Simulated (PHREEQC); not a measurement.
PHREEQC input (ion-association model, wateq4f.dat):

```
SOLUTION 1
  temp 25
  units mol/kgw
  pH 7 charge
  F 0.3504
  Si 0.057
  As(5) 0.00017
  Cl 0.00018
END
```

Output (species under 1e-10 mol/kgw left out):

```
Initial solution 1.

-----------------------------Solution composition------------------------------

	Elements           Molality       Moles

	As(5)             1.700e-04   1.700e-04
	Cl                1.800e-04   1.800e-04
	F                 3.504e-01   3.504e-01
	Si                5.700e-02   5.700e-02

----------------------------Description of solution----------------------------

                                       pH  =   1.041      Charge balance
                                       pe  =   4.000
                        Activity of water  =   0.997
                 Ionic strength (mol/kgw)  =   1.697e-01
                       Mass of water (kg)  =   1.000e+00
                 Total alkalinity (eq/kg)  =  -3.507e-01
                       Temperature (°C)  =  25.00
                  Electrical balance (eq)  =   4.871e-14
 Percent error, 100*(Cat-|An|)/(Cat+|An|)  =   0.00
                               Iterations  =  12
                                  Total H  = 1.111397e+02
                                  Total O  = 5.550900e+01

----------------------------Distribution of species----------------------------

                                               Log       Log       Log    mole V
   Species          Molality    Activity  Molality  Activity     Gamma  cm³/mol

   H+              1.133e-01   9.106e-02    -0.946    -1.041    -0.095      0.00
   H2O             5.551e+01   9.969e-01     1.744    -0.001     0.000     18.07
As(5)         1.700e-04
   H3AsO4          1.580e-04   1.643e-04    -3.801    -3.784     0.017     (0)
   H2AsO4-         1.200e-05   9.043e-06    -4.921    -5.044    -0.123     (0)
Cl            1.800e-04
   Cl-             1.800e-04   1.304e-04    -3.745    -3.885    -0.140     (0)
F             3.504e-01
   SiF6-2          5.647e-02   1.781e-02    -1.248    -1.749    -0.501     (0)
   HF              1.080e-02   1.123e-02    -1.967    -1.950     0.017     (0)
   H2F2            3.160e-04   3.286e-04    -3.500    -3.483     0.017     (0)
   F-              1.142e-04   8.222e-05    -3.942    -4.085    -0.143     (0)
   HF2-            4.920e-06   3.543e-06    -5.308    -5.451    -0.143     (0)
Si            5.700e-02
   SiF6-2          5.647e-02   1.781e-02    -1.248    -1.749    -0.501     (0)
   H4SiO4          5.258e-04   5.468e-04    -3.279    -3.262     0.017     (0)

------------------------------Saturation indices-------------------------------

  Phase               SI** log IAP   log K(298 K,   1 atm)

  As2O5(cr)       -15.79     -7.56    8.23  As2O5
  Chalcedony        0.29     -3.26   -3.55  SiO2
  Cristobalite      0.33     -3.26   -3.59  SiO2
  H2(g)           -10.08    -13.23   -3.15  H2
  H2O(g)           -1.51     -0.00    1.51  H2O
  O2(g)           -63.03    -65.92   -2.89  O2
  Quartz            0.72     -3.26   -3.98  SiO2
  Silicagel        -0.24     -3.26   -3.02  SiO2
  SiO2(a)          -0.55     -3.26   -2.71  SiO2

**For a gas, SI = log10(fugacity). Fugacity = pressure * phi / 1 atm.
  For ideal gases, phi = 1.
```

Precipitation was switched off in this run. Examples of supersaturated solids here: Quartz (slow to form), Chalcedony (slow to form). Others may be too. SiF6-2 is the database's only silicon fluoride. Rows of some solids may be left out of the saturation table. The pe isn't typed and stays at its default of 4, so the indices of metals, sulfur and redox gases mean little.
